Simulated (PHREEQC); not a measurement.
Part of a PHREEQC output (ion-association model, phreeqc.dat) (species under 1e-09 mol/kgw left out):

```
Initial solution 1.

-----------------------------Solution composition------------------------------

	Elements           Molality       Moles

	Ca                2.300e-04   2.300e-04
	Cl                1.706e-02   1.706e-02
	Cu(2)             8.300e-03   8.300e-03
	S(6)              1.700e-01   1.700e-01

----------------------------Description of solution----------------------------

                                       pH  =   0.801      Charge balance
                                       pe  =   4.000
    Specific Conductance (µS/cm,  20°C)  = 56532
                        Density (g/cm³)  =   1.00968
                               Volume (L)  =   1.00806
                        Activity of water  =   0.993
                 Ionic strength (mol/kgw)  =   2.451e-01
                       Mass of water (kg)  =   1.000e+00
                 Total alkalinity (eq/kg)  =  -3.400e-01
                       Temperature (°C)  =  20.00
                  Electrical balance (eq)  =   9.714e-17
 Percent error, 100*(Cat-|An|)/(Cat+|An|)  =   0.00
                               Iterations  =   9
                                  Total H  = 1.113524e+02
                                  Total O  = 5.618622e+01

----------------------------Distribution of species----------------------------

                                               Log       Log       Log    mole V
   Species          Molality    Activity  Molality  Activity     Gamma  cm³/mol

   H+              2.000e-01   1.582e-01    -0.699    -0.801    -0.102      0.00
   H2O             5.551e+01   9.933e-01     1.744    -0.003     0.000     18.05
Ca            2.300e-04
   Ca+2            1.217e-04   3.739e-05    -3.915    -4.427    -0.513    -17.25
   CaHSO4+         6.292e-05   4.661e-05    -4.201    -4.331    -0.130     (0)
   CaSO4           4.538e-05   4.802e-05    -4.343    -4.319     0.025      7.30
Cl            1.706e-02
   Cl-             1.700e-02   1.194e-02    -1.770    -1.923    -0.153     18.32
   CuCl+           6.341e-05   4.470e-05    -4.198    -4.350    -0.152      2.57
   CuCl2           2.564e-07   2.713e-07    -6.591    -6.567     0.025     24.79
Cu(2)         8.300e-03
   Cu+2            5.742e-03   1.785e-03    -2.241    -2.748    -0.508    -25.69
   CuSO4           2.495e-03   2.639e-03    -2.603    -2.578     0.025     12.42
   CuCl+           6.341e-05   4.470e-05    -4.198    -4.350    -0.152      2.57
   CuCl2           2.564e-07   2.713e-07    -6.591    -6.567     0.025     24.79
S(6)          1.700e-01
   HSO4-           1.400e-01   1.037e-01    -0.854    -0.984    -0.130     40.31
   SO4-2           2.742e-02   7.503e-03    -1.562    -2.125    -0.563     15.47
   CuSO4           2.495e-03   2.639e-03    -2.603    -2.578     0.025     12.42
   CaHSO4+         6.292e-05   4.661e-05    -4.201    -4.331    -0.130     (0)
   CaSO4           4.538e-05   4.802e-05    -4.343    -4.319     0.025      7.30

------------------------------Saturation indices-------------------------------

  Phase               SI** log IAP   log K(293 K,   1 atm)

  Gypsum           -1.98     -6.56   -4.58  CaSO4:2H2O
  H2(g)            -9.64    -12.73   -3.09  H2
  H2O(g)           -1.64     -0.00    1.63  H2O
  O2(g)           -65.71    -68.57   -2.85  O2

**For a gas, SI = log10(fugacity). Fugacity = pressure * phi / 1 atm.
  For ideal gases, phi = 1.
```

Task: What share of the S does its main species hold, and what mean charge does dissolved S carry?

Result: HSO4- holds 82 % of the S; over all its species the charge per S is -1.15.

No solid was allowed to form. Rows of some solids may be left out of the saturation table. The pe isn't typed and stays at its default of 4, so the indices of metals, sulfur and redox gases mean little.
